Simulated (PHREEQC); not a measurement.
PHREEQC input (ion-association model, phreeqc.dat):

```
SOLUTION 1
  temp 90
  units mmol/kgw
  pH 7 charge
  N(5) 20
  Cl 0.8
  Cu(2) 0.4
END
```

Output (species under 1e-08 mol/kgw left out):

```
Initial solution 1.

-----------------------------Solution composition------------------------------

	Elements           Molality       Moles

	Cl                8.000e-04   8.000e-04
	Cu(2)             4.000e-04   4.000e-04
	N(5)              2.000e-02   2.000e-02

----------------------------Description of solution----------------------------

                                       pH  =   1.758      Charge balance
                                       pe  =   4.000
    Specific Conductance (µS/cm,  90°C)  = 21589
                        Density (g/cm³)  =   0.96597
                               Volume (L)  =   1.03659
                        Activity of water  =   0.999
                 Ionic strength (mol/kgw)  =   2.119e-02
                       Mass of water (kg)  =   1.000e+00
                 Total alkalinity (eq/kg)  =  -2.000e-02
                       Temperature (°C)  =  90.00
                  Electrical balance (eq)  =  -5.235e-19
 Percent error, 100*(Cat-|An|)/(Cat+|An|)  =  -0.00
                               Iterations  =   9
                                  Total H  = 1.110324e+02
                                  Total O  = 5.556622e+01

----------------------------Distribution of species----------------------------

                                               Log       Log       Log    mole V
   Species          Molality    Activity  Molality  Activity     Gamma  cm³/mol

   H+              2.000e-02   1.746e-02    -1.699    -1.758    -0.059      0.00
   H2O             5.551e+01   9.993e-01     1.744    -0.000     0.000     18.66
Cl            8.000e-04
   Cl-             7.937e-04   6.727e-04    -3.100    -3.172    -0.072     17.02
   CuCl+           6.257e-06   5.312e-06    -5.204    -5.275    -0.071     -7.85
Cu(2)         4.000e-04
   Cu+2            3.937e-04   2.151e-04    -3.405    -3.667    -0.263    -28.33
   CuCl+           6.257e-06   5.312e-06    -5.204    -5.275    -0.071     -7.85
N(5)          2.000e-02
   NO3-            2.000e-02   1.686e-02    -1.699    -1.773    -0.074     32.45

------------------------------Saturation indices-------------------------------

  Phase               SI** log IAP   log K(363 K,   1 atm)

  H2(g)           -11.78    -14.90   -3.12  H2
  H2O(g)           -0.16     -0.00    0.16  H2O
  O2(g)           -42.25    -45.37   -3.11  O2

**For a gas, SI = log10(fugacity). Fugacity = pressure * phi / 1 atm.
  For ideal gases, phi = 1.
```

This is a speciation only: nothing precipitates in the calculation. Away from 25 °C the constants follow the database's enthalpies or fits; those with neither stay at their 25 °C values. Rows of some solids may be left out of the saturation table. The pe isn't typed and stays at its default of 4, so the indices of metals, sulfur and redox gases mean little. Solids whose constants lack an enthalpy keep their 25 °C log K in the table.
